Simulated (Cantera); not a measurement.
Input (Python, Cantera) and output of one run.

```python
import numpy as np
import cantera as ct

gas_names = """
    C CF CF2 CF3 CF4 CH CHF3 CH2 CH2F2 CH3 CH3F CH4 C2 C2F2 C2F4 C2H C2HF C2H2,acetylene C2H2,vinylidene
    C2H3,vinyl C2H4 C2H5 C2H6 C3 C3H3,propargyl C3H4,allene C3H4,propyne C3H4,cyclo- C3H5,allyl
    C3H6,propylene C3H6,cyclo- C3H7,n-propyl C3H7,i-propyl C3H8 C4 C4H2 C4H4,1,3-cyclo- C4H6,butadiene
    C4H6,2-butyne C4H6,cyclo- C4H8,1-butene C4H8,cis2-buten C4H8,tr2-butene C4H8,isobutene C4H8,cyclo-
    C4H9,n-butyl C4H9,i-butyl C4H9,s-butyl C4H9,t-butyl C4H10,isobutane C4H10,n-butane C5 C5H6,1,3cyclo-
    C5H8,cyclo- C5H10,1-pentene C5H10,cyclo- C5H11,pentyl C5H11,t-pentyl C5H12,n-pentane C5H12,i-pentane
    CH3C(CH3)2CH3 C6H2 C6H5,phenyl C6H6 C6H10,cyclo- C6H12,1-hexene C6H12,cyclo- C6H13,n-hexyl
    C7H7,benzyl C7H8 C7H14,1-heptene C7H15,n-heptyl C7H16,n-heptane C8H8,styrene C8H10,ethylbenz
    C8H16,1-octene C8H17,n-octyl C8H18,isooctane C8H18,n-octane C9H19,n-nonyl C10H8,naphthale
    C10H21,n-decyl C12H9,o-bipheny C12H10,bipheny F F2 H HF H2 H2F2 H3F3 H4F4 H5F5 H6F6 H7F7
""".split()
cond_names = """
    C(gr) C6H6(L) C7H8(L) C8H18(L),n-octa
""".split()


def load(file, names, dense=False):
    # The tables refer to 1 bar. Condensed volumes are neglected.
    table = {s.name: s for s in ct.Species.list_from_file(file)}
    out = []
    for n in names:
        d = dict(table[n].input_data)
        d["thermo"] = dict(d["thermo"], **{"reference-pressure": 1e5})
        if dense:
            d["equation-of-state"] = {"model": "constant-volume", "density": "1e6 g/cm^3"}
        out.append(ct.Species.from_dict(d))
    return out


gas = ct.Solution(thermo="ideal-gas", species=load("nasa_gas.yaml", gas_names))
cond = {s.name: ct.Solution(thermo="fixed-stoichiometry", species=[s], name=s.name)
        for s in load("nasa_condensed.yaml", cond_names, dense=True)}
atoms = {
    'C2F6': {'C': 2, 'F': 6},
    'H2': {'H': 2},
}
top_T = {'C(gr)': 4500}  # K; cautious upper limits of use, not melting points


def equilibrate(T, P, feed):
    n = {}
    for name, mol in feed.items():
        for a, k in atoms[name].items():
            n[a] = n.get(a, 0.0) + k * mol
    gas.TPX = T, P, n
    mass = sum(n.values()) * gas.mean_molecular_weight
    gas.equilibrate("TP")
    valid = [c for c in cond.values() if c.min_temp <= T <= top_T.get(c.name, c.max_temp)]
    mix = ct.Mixture([(gas, mass / gas.mean_molecular_weight)] + [(c, 0.0) for c in valid])
    mix.T, mix.P = T, P
    mix.equilibrate("TP", solver="vcs", rtol=1e-11, max_steps=5000)
    return mix


results = []
feed = {'C2F6': 1, 'H2': 3.3}  # mol
T = 2773.15  # K
P = 10000  # Pa
mix = equilibrate(T, P, feed)
results.append((T, P, feed, dict(zip(mix.species_names, mix.species_moles))))
print(gas.report(threshold=0.001))
for i in range(1, mix.n_phases):
    print(f"{mix.phase(i).name:16s} {mix.phase_moles(i):12.5e} mol")
```

Result:

```
       temperature   2773.2 K
          pressure   10000 Pa
           density   0.0081317 kg/m^3
  mean mol. weight   18.75 kg/kmol
   phase of matter   gas

                          1 kg             1 kmol
                     ---------------   ---------------
          enthalpy       -8.7287e+06       -1.6366e+08  J
   internal energy       -9.9584e+06       -1.8672e+08  J
           entropy             13886        2.6035e+05  J/K
    Gibbs function       -4.7236e+07       -8.8566e+08  J
 heat capacity c_p            1880.7             35263  J/K
 heat capacity c_v            1437.3             26949  J/K

                      mass frac. Y      mole frac. X     chem. pot. / RT
                     ---------------   ---------------   ---------------
                 F         0.0051818         0.0051139            -26.73
                 H         0.0021348          0.039709           -13.216
                HF           0.98693           0.92493           -39.946
                H2         0.0030646          0.028502           -26.431
     [  +91 minor]         0.0026892         0.0017474

C(gr)             1.97878e+00 mol
```

Equilibrium computed with Cantera from the NASA thermochemical tables; the gas is ideal and each condensed phase is pure. The feed counts by its element totals alone.
